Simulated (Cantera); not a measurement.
Source: NASA polynomial tables (part measured, part estimated), evaluated in Cantera. Values are per mole of reaction as written; species without (g) are pure solids or liquids, kept so even where they would boil at 1 bar. The tables hold silica as quartz up to 1696 K and as liquid above; real silica melts near 1996 K as cristobalite.

2 O(g) + Si(g) → SiO2

```json
[
 {"T (K)": "2123", "ΔH° (kJ)": "-1834.6", "ΔS° (J/K)": "-436.9", "ΔG° (kJ)": "-907.0", "log10 K": "22.32"},
 {"T (K)": "2148", "ΔH° (kJ)": "-1834.1", "ΔS° (J/K)": "-436.7", "ΔG° (kJ)": "-896.1", "log10 K": "21.79"},
 {"T (K)": "2173", "ΔH° (kJ)": "-1833.5", "ΔS° (J/K)": "-436.4", "ΔG° (kJ)": "-885.2", "log10 K": "21.28"},
 {"T (K)": "2198", "ΔH° (kJ)": "?", "ΔS° (J/K)": "?", "ΔG° (kJ)": "?", "log10 K": "?"},
 {"T (K)": "2223", "ΔH° (kJ)": "-1832.4", "ΔS° (J/K)": "-435.9", "ΔG° (kJ)": "-863.3", "log10 K": "20.29"},
 {"T (K)": "2248", "ΔH° (kJ)": "-1831.9", "ΔS° (J/K)": "-435.7", "ΔG° (kJ)": "-852.5", "log10 K": "19.81"},
 {"T (K)": "2273", "ΔH° (kJ)": "-1831.3", "ΔS° (J/K)": "-435.4", "ΔG° (kJ)": "-841.6", "log10 K": "19.34"},
 {"T (K)": "2298", "ΔH° (kJ)": "-1830.8", "ΔS° (J/K)": "-435.2", "ΔG° (kJ)": "-830.7", "log10 K": "18.88"},
 {"T (K)": "2323", "ΔH° (kJ)": "?", "ΔS° (J/K)": "?", "ΔG° (kJ)": "?", "log10 K": "?"},
 {"T (K)": "2348", "ΔH° (kJ)": "-1829.7", "ΔS° (J/K)": "-434.7", "ΔG° (kJ)": "-808.9", "log10 K": "18.00"}
]
```

Some entries are withheld; supply them.


- 2198, ΔH° (kJ): -1833.0
- 2198, ΔS° (J/K): -436.2
- 2198, ΔG° (kJ): -874.2
- 2198, log10 K: 20.78
- 2323, ΔH° (kJ): -1830.2
- 2323, ΔS° (J/K): -435.0
- 2323, ΔG° (kJ): -819.8
- 2323, log10 K: 18.43
